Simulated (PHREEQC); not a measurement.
Consider water at 25 °C with 0.054 mol/kgw HF, 0.00034 mol/kgw H2SiF6 and 7.9e-05 mol/kgw H3PO4. It is in equilibrium with CO2 at log p = -2 (atm). Otherwise closed; pH follows from the charge balance.

All values are PHREEQC results (ion-association model, phreeqc.dat), not measurements.

| quantity | before | after |
|---|---|---|
| pH | 2.19 | 8.23 |
| HF (mol/kgw) | 0.0468 | 3.64e-7 |
| F- (mol/kgw) | 0.00531 | 0.0544 |
| HF2- (mol/kgw) | 0.000953 | 7.58e-8 |
| H2PO4- (mol/kgw) | 4.23e-5 | 3.31e-6 |
| SI of Quartz (SiO2) | -7.17 | +0.51 |

Task: Which change was made?
A) diluted 10-fold with water
B) temperature from 25 to 90 °C
C) 0.091 mol/kgw NaHCO3 added
D) diluted 2-fold with water
E) H2SiF6 from 0.00034 to 0.0034 mol/kgw

Result: C, 0.091 mol/kgw NaHCO3 added

Precipitation was switched off in this run. Some of these states are supersaturated (in Quartz (slow to form), Chalcedony (slow to form), for instance). SiF6-2 is the database's only silicon fluoride.
